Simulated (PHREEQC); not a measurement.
Part of a PHREEQC output (ion-association model, wateq4f.dat) (species under 1e-09 mol/kgw left out):

```
Initial solution 1.

-----------------------------Solution composition------------------------------

	Elements           Molality       Moles

	K                 2.023e-01   2.023e-01
	N(5)              1.200e-02   1.200e-02
	P                 3.200e-04   3.200e-04

----------------------------Description of solution----------------------------

                                       pH  =  12.967      Charge balance
                                       pe  =   4.000
                        Activity of water  =   0.993
                 Ionic strength (mol/kgw)  =   2.032e-01
                       Mass of water (kg)  =   1.000e+00
                 Total alkalinity (eq/kg)  =   1.900e-01
                       Temperature (°C)  =  30.00
                  Electrical balance (eq)  =   4.507e-15
 Percent error, 100*(Cat-|An|)/(Cat+|An|)  =   0.00
                               Iterations  =  10
                                  Total H  = 1.112018e+02
                                  Total O  = 5.573287e+01

----------------------------Distribution of species----------------------------

                                               Log       Log       Log    mole V
   Species          Molality    Activity  Molality  Activity     Gamma  cm³/mol

   OH-             1.894e-01   1.333e-01    -0.723    -0.875    -0.153     (0)
   H2O             5.551e+01   9.931e-01     1.744    -0.003     0.000     18.09
K             2.023e-01
   K+              2.023e-01   1.434e-01    -0.694    -0.844    -0.150     (0)
   KHPO4-          1.571e-06   1.168e-06    -5.804    -5.932    -0.129     (0)
N(5)          1.200e-02
   NO3-            1.200e-02   8.293e-03    -1.921    -2.081    -0.160     (0)
P             3.200e-04
   PO4-3           3.042e-04   1.927e-05    -3.517    -4.715    -1.198     (0)
   HPO4-2          1.424e-05   4.179e-06    -4.846    -5.379    -0.533     (0)
   KHPO4-          1.571e-06   1.168e-06    -5.804    -5.932    -0.129     (0)

------------------------------Saturation indices-------------------------------

  Phase               SI** log IAP   log K(303 K,   1 atm)

  H2(g)           -33.93    -37.11   -3.17  H2
  H2O(g)           -1.39     -0.00    1.38  H2O
  O2(g)           -13.66    -16.59   -2.93  O2

**For a gas, SI = log10(fugacity). Fugacity = pressure * phi / 1 atm.
  For ideal gases, phi = 1.
```

Problem. What share of the P does its main species hold, and what mean charge does dissolved P carry?

Solution. PO4-3 holds 95 % of the P; over all its species the charge per P is -2.95.

No solid was allowed to form. H3PO4, which wateq4f.dat lacks, is added to it with the constant of phreeqc.dat. Rows of some solids may be left out of the saturation table. The pe isn't typed and stays at its default of 4, so the indices of metals, sulfur and redox gases mean little.
